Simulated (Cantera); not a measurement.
**Thermodynamics of metals in furnace atmospheres, feed Ti + CO + NH3**

Charge: 1 mol Ti, 0.11 mol CO, 2.1 mol NH3, at 1800 K and 1 atm.

Cantera equilibrium calculation (NASA polynomials, part measured and part estimated; ideal gas, pure solids and liquids). Candidate condensed phases: C, C6H6, C7H8, C8H18, H2O, Ti, TiC, TiN, TiO, TiO2, Ti2O3, Ti3O5, Ti4O7; 139 gas species. TiN: taken at fixed stoichiometry. The numbers say what is thermodynamically allowed, not how fast it happens.

```yaml
x(H2): 0.826
x(N2): 0.144
x(CO): 0.0287
x(H): 0.000323
x(H2O): 0.000137
x(HCN): 0.000106
x(CH4): 2.67e-5
x(NH3): 8.44e-6
x(HNC): 4.03e-6
n(TiN(s)): 1.00 mol
gas_amount: 3.810 mol
log10 activity of C(graphite) (absent): -1.30
log10 activity of Ti2O3(s) (absent): -2.95
log10 activity of Ti(β) (absent): -4.46
```
